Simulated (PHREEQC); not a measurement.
A made-up water analysis in mg/L, 25 °C, pH 6.77, pe 0.4: Na 6.13; K 4.2; Ca 2.02; Mg 2.18; Cl 8.92; S(6) as SO4 14.1; Alkalinity as HCO3 7.04; Br 0.0386; Mn(2) 0.0173; B 0.0842; Ba 3.

Valence states are taken as typed.

All values are PHREEQC results (ion-association model, wateq4f.dat), not measurements.

No solid was allowed to form.

Predict the charge-balance error.

charge-balance error 2.8 %.

In which forms is Mn present?

Mn+2 97 %, MnSO4 1.9 %, MnHCO3+ 0.9 % of the Mn.

The solution is supersaturated, for example in Barite, so a real one may precipitate; this is no full list. Complexes and solids missing from the database can't appear.
